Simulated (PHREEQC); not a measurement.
Consider water at 25 °C with 0.21 mol/kgw H2SO4, 0.06 mol/kgw Na2SO4 and 0.085 mol/kgw MgCl2. Closed to the air; pH follows from the charge balance.

The numbers come from PHREEQC with the Pitzer model, pitzer.dat.

Task: Give the saturation index SI = log(IAP/K) of Thenardite (Na2SO4), Hexahydrite (MgSO4:6H2O), before anything precipitates. Which could form?

Result: Thenardite -3.98; Hexahydrite -2.33. All of them are undersaturated. (pH 0.72.)

A positive SI says that a solid can form, not how fast.
